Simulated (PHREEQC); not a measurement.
Solution (25 °C): 0.0012 mol NH3, 8.8e-05 mol H4SiO4 and 0.005 mol (CH3)4NCl per kg of water. Closed to the air; pH follows from the charge balance.

Equilibrium calculation in PHREEQC: ion-association model, phreeqc.dat.

Task: Give the saturation index SI = log(IAP/K) of SiO2(a) (SiO2), Chalcedony (SiO2), before anything precipitates. Which could form?

Result: SiO2(a) -1.78; Chalcedony -0.94. All of them are undersaturated. (pH 10.04.)

(CH3)4N+ isn't in the database: it is added as a free cation with an ion size of 4 Å.
